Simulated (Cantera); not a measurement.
A Cantera script and what it prints.

```python
import numpy as np
import cantera as ct

gas_names = """
    CL2 H2 HCL
""".split()
cond_names = """
    Mg(cr) Mg(L) MgCL2(s) MgCL2(L)
""".split()


# ... load() reads the species with a 1 bar reference pressure and builds the phases ...
species = {s.name: s for s in load("nasa_gas.yaml", gas_names) + load("nasa_condensed.yaml", cond_names)}
# Each term lists the table entries of one substance; the one whose range holds T is used.
reactions = {
    'Cl2(g) + Mg = MgCl2':
        [(-1, ['CL2']), (-1, ['Mg(cr)', 'Mg(L)']), (1, ['MgCL2(s)', 'MgCL2(L)'])],
    'MgCl2 + H2(g) = Mg + 2 HCl(g)':
        [(-1, ['MgCL2(s)', 'MgCL2(L)']), (-1, ['H2']), (1, ['Mg(cr)', 'Mg(L)']), (2, ['HCL'])],
}


def pick(names, T):
    return next(species[n] for n in names if species[n].thermo.min_temp <= T <= species[n].thermo.max_temp)


results = []
for label, terms in reactions.items():
    print(label)
    print("     T/K   dH/kJ  dS/(J/K)   dG/kJ   log10 K")
    for T in [350, 400, 450, 500, 550, 600, 650, 700, 750, 800, 850]:
        used = [(nu, pick(names, T)) for nu, names in terms]
        dH = sum(nu * s.thermo.h(T) for nu, s in used) / 1e6
        dS = sum(nu * s.thermo.s(T) for nu, s in used) / 1e3
        dG = dH - T * dS / 1e3
        logK = -dG * 1e6 / (ct.gas_constant * T * np.log(10))
        results.append((label, T, dH, dS, dG, logK, [s.name for _, s in used]))
        print(f"{T:8g} {dH:8.1f} {dS:8.1f} {dG:8.1f} {logK:8.2f}")
```

Output:

```
Cl2(g) + Mg = MgCl2
     T/K   dH/kJ  dS/(J/K)   dG/kJ   log10 K
     350   -640.9   -163.9   -583.6    87.09
     400   -640.3   -162.0   -575.4    75.14
     450   -639.5   -160.3   -567.4    65.86
     500   -638.8   -158.8   -559.4    58.44
     550   -638.1   -157.4   -551.5    52.38
     600   -637.3   -156.1   -543.7    47.33
     650   -636.5   -154.8   -535.9    43.06
     700   -635.8   -153.7   -528.2    39.41
     750   -635.0   -152.7   -520.5    36.25
     800   -634.3   -151.7   -512.9    33.49
     850   -633.5   -150.8   -505.4    31.05
MgCl2 + H2(g) = Mg + 2 HCl(g)
     T/K   dH/kJ  dS/(J/K)   dG/kJ   log10 K
     350    456.1    183.1    392.0   -58.50
     400    455.1    180.5    382.9   -50.00
     450    454.0    178.0    373.9   -43.40
     500    453.0    175.8    365.1   -38.14
     550    451.9    173.7    356.3   -33.84
     600    450.8    171.8    347.7   -30.27
     650    449.7    170.0    339.2   -27.26
     700    448.6    168.4    330.7   -24.68
     750    447.6    167.0    322.3   -22.45
     800    446.5    165.6    314.0   -20.50
     850    445.5    164.4    305.8   -18.79
```

Source: NASA polynomial tables (part measured, part estimated), evaluated in Cantera. Condensed species are held in their standard states even where they would react or evaporate.
